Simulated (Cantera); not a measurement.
What does this Cantera script print?

```python
import numpy as np
import cantera as ct

gas_names = """
    C CCL CCL2 CCL3 CCL4 CH CHCL CHCL3 CH2 CH2CL2 CH3 CH3CL CH4 C2 C2CL2 C2CL4 C2CL6 C2H C2HCL
    C2H2,acetylene C2H2,vinylidene C2H3,vinyl C2H4 C2H5 C2H6 C3 C3H3,propargyl C3H4,allene C3H4,propyne
    C3H4,cyclo- C3H5,allyl C3H6,propylene C3H6,cyclo- C3H7,n-propyl C3H7,i-propyl C3H8 C4 C4H2
    C4H4,1,3-cyclo- C4H6,butadiene C4H6,2-butyne C4H6,cyclo- C4H8,1-butene C4H8,cis2-buten
    C4H8,tr2-butene C4H8,isobutene C4H8,cyclo- C4H9,n-butyl C4H9,i-butyl C4H9,s-butyl C4H9,t-butyl
    C4H10,isobutane C4H10,n-butane C5 C5H6,1,3cyclo- C5H8,cyclo- C5H10,1-pentene C5H10,cyclo-
    C5H11,pentyl C5H11,t-pentyl C5H12,n-pentane C5H12,i-pentane CH3C(CH3)2CH3 C6H2 C6H5,phenyl C6H6
    C6H10,cyclo- C6H12,1-hexene C6H12,cyclo- C6H13,n-hexyl C7H7,benzyl C7H8 C7H14,1-heptene
    C7H15,n-heptyl C7H16,n-heptane C8H8,styrene C8H10,ethylbenz C8H16,1-octene C8H17,n-octyl
    C8H18,isooctane C8H18,n-octane C9H19,n-nonyl C10H8,naphthale C10H21,n-decyl C12H9,o-bipheny
    C12H10,bipheny CL CL2 H HCL H2 Si SiC SiC2 SiC4H12 SiCL SiCL2 SiCL3 SiCL4 SiH SiHCL3 SiH2 SiH2CL2
    SiH3 SiH3CL SiH4 Si2 Si2C Si3
""".split()
cond_names = """
    C(gr) C6H6(L) C7H8(L) C8H18(L),n-octa Si(cr) Si(L) SiC(b)
""".split()


def load(file, names, dense=False):
    # The tables refer to 1 bar. Condensed volumes are neglected.
    table = {s.name: s for s in ct.Species.list_from_file(file)}
    out = []
    for n in names:
        d = dict(table[n].input_data)
        d["thermo"] = dict(d["thermo"], **{"reference-pressure": 1e5})
        if dense:
            d["equation-of-state"] = {"model": "constant-volume", "density": "1e6 g/cm^3"}
        out.append(ct.Species.from_dict(d))
    return out


gas = ct.Solution(thermo="ideal-gas", species=load("nasa_gas.yaml", gas_names))
cond = {s.name: ct.Solution(thermo="fixed-stoichiometry", species=[s], name=s.name)
        for s in load("nasa_condensed.yaml", cond_names, dense=True)}
atoms = {
    '(CH3)2SiCl2': {'C': 2, 'H': 6, 'Si': 1, 'CL': 2},
    'H2': {'H': 2},
}
top_T = {'C(gr)': 4500, 'SiC(b)': 3050}  # K; cautious upper limits of use, not melting points


def equilibrate(T, P, feed):
    n = {}
    for name, mol in feed.items():
        for a, k in atoms[name].items():
            n[a] = n.get(a, 0.0) + k * mol
    gas.TPX = T, P, n
    mass = sum(n.values()) * gas.mean_molecular_weight
    gas.equilibrate("TP")
    valid = [c for c in cond.values() if c.min_temp <= T <= top_T.get(c.name, c.max_temp)]
    mix = ct.Mixture([(gas, mass / gas.mean_molecular_weight)] + [(c, 0.0) for c in valid])
    mix.T, mix.P = T, P
    mix.equilibrate("TP", solver="vcs", rtol=1e-11, max_steps=5000)
    return mix


results = []
feed = {'(CH3)2SiCl2': 1, 'H2': 33}  # mol
T = 1573  # K
P = 130  # Pa
mix = equilibrate(T, P, feed)
results.append((T, P, feed, dict(zip(mix.species_names, mix.species_moles))))
x = sorted(zip(gas.X, gas.species_names), reverse=True)
print(f"T = {T:g} K  P = {P:g} Pa  gas = {mix.phase_moles(0):.4g} mol")
print("   x: " + "  ".join(f"{s} {v:.3e}" for v, s in x if v > 1e-05))
print("   condensed (mol): " + ("  ".join(f"{mix.phase(i).name} {mix.phase_moles(i):.4g}"
      for i in range(1, mix.n_phases) if mix.phase_moles(i) > 1e-12) or "none"))
```

Result:

```
T = 1573 K  P = 130 Pa  gas = 37.02 mol
   x: H2 9.450e-01  HCL 5.377e-02  H 1.096e-03  SiCL2 9.911e-05  CL 4.958e-05  C2H2,acetylene 1.951e-05
   condensed (mol): C(gr) 1.002  SiC(b) 0.9963
```

Cantera equilibrium calculation (NASA polynomials, part measured and part estimated; ideal gas, pure solids and liquids). The feed counts by its element totals alone.
